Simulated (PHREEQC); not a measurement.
Part of a PHREEQC output (Pitzer model, pitzer.dat) (species under 1e-09 mol/kgw left out):

```
Initial solution 1.

-----------------------------Solution composition------------------------------

	Elements           Molality       Moles

	B                 1.360e-01   1.360e-01
	Br                6.800e-01   6.800e-01
	Na                7.480e-01   7.480e-01

----------------------------Description of solution----------------------------

                                       pH  =   9.052      Charge balance
                                       pe  =   4.000
    Specific Conductance (µS/cm,  25°C)  = 59113
                        Density (g/cm³)  =   1.05741
                               Volume (L)  =   1.02156
                        Activity of water  =   0.975
                 Ionic strength (mol/kgw)  =   7.538e-01
                       Mass of water (kg)  =   1.000e+00
                 Total alkalinity (eq/kg)  =   6.800e-02
                       Temperature (°C)  =  25.00
                  Electrical balance (eq)  =   2.326e-12
 Percent error, 100*(Cat-|An|)/(Cat+|An|)  =   0.00
                               Iterations  =  19
                         Gamma iterations  =   4
                      Osmotic coefficient  =   0.92613
                         Density of water  =   0.99704
                                  Total H  = 1.113905e+02
                                  Total O  = 5.593325e+01

----------------------------Distribution of species----------------------------

                                                    MacInnes  MacInnes
                                MacInnes       Log       Log       Log    mole V
   Species          Molality    Activity  Molality  Activity     Gamma  cm³/mol

   OH-             1.968e-05   1.112e-05    -4.706    -4.954    -0.248     -2.50
   H2O             5.551e+01   9.747e-01     1.744    -0.011     0.000     18.07
B             1.360e-01
   B(OH)4-         4.973e-02   2.357e-02    -1.303    -1.628    -0.324     (0)
   B(OH)3          4.310e-02   3.718e-02    -1.365    -1.430    -0.064     39.23
   B3O3(OH)4-      6.660e-03   1.809e-03    -2.176    -2.743    -0.566     (0)
   B4O5(OH)4-2     5.797e-03   1.927e-04    -2.237    -3.715    -1.478     (0)
Br            6.800e-01
   Br-             6.800e-01   4.357e-01    -0.167    -0.361    -0.193     25.36
Na            7.480e-01
   Na+             7.480e-01   5.298e-01    -0.126    -0.276    -0.150     -0.45

------------------------------Saturation indices-------------------------------

  Phase               SI** log IAP   log K(298 K,   1 atm)

  Borax            -0.69     11.78   12.46  Na2(B4O5(OH)4):8H2O
  Boric_acid,s     -1.40     -1.43   -0.03  B(OH)3
  H2O(g)           -1.51     -0.01    1.50  H2O
  NaB5O8:5H2O      -4.24      1.65    5.89  NaB5O8:5H2O
  NaBO2:4H2O       -2.25      7.31    9.57  NaBO2:4H2O

**For a gas, SI = log10(fugacity). Fugacity = pressure * phi / 1 atm.
  For ideal gases, phi = 1.
```

### Question
What share of the B does its main species hold, and what mean charge does dissolved B carry?

### Answer
B(OH)4- holds 37 % of the B; over all its species the charge per B is -0.50.

No solid was allowed to form. Rows of some solids may be left out of the saturation table. The pe isn't typed and stays at its default of 4, so the indices of metals, sulfur and redox gases mean little. The printed conductance leaves out ions that have no diffusion coefficient in the database.
